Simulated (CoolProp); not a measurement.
A single-stage vapour-compression cycle with the fluid: evaporating at 238.15 K (dew point), condensing at 304.15 K (bubble point), superheat 10 K, subcooling 5 K, compressor efficiency 0.75, no pressure losses. The same conditions are run with several fluids, on thermodynamics alone (safety and materials aside).

Model: reference Helmholtz-energy equation of state of each fluid (sulfur dioxide: Gao 2016; 1-butene: Lemmon 2005; R1336mzz(E): Akasaka 2023; R152A: Outcalt 1996; dimethyl ether: Wu 2011; cis-2-butene: Lemmon 2005), in CoolProp.

| fluid | cooling COP | pressure ratio | discharge temperature (K) | refrigerating effect (kJ/kg) | volumetric capacity (kJ/m³) |
|---|---|---|---|---|---|
| sulfur dioxide | ___ | 16.5 | 494.5 | 333 | 302 |
| 1-butene | 2.17 | 12.6 | 344.6 | 298 | ___ |
| R1336mzz(E) | 2.01 | 19.9 | 320.4 | 108 | 103 |
| R152A | 2.13 | 11.7 | 367.1 | 246 | 490 |
| dimethyl ether | 2.16 | 11.0 | ___ | 349 | 506 |
| cis-2-butene | ___ | 14.8 | ___ | 332 | 159 |

**Question.** Complete the blanks.

**Answer.** 
- sulfur dioxide, cooling COP: 2.07
- 1-butene, volumetric capacity (kJ/m³): 233
- dimethyl ether, discharge temperature (K): 366.0
- cis-2-butene, cooling COP: 2.21
- cis-2-butene, discharge temperature (K): 355.6
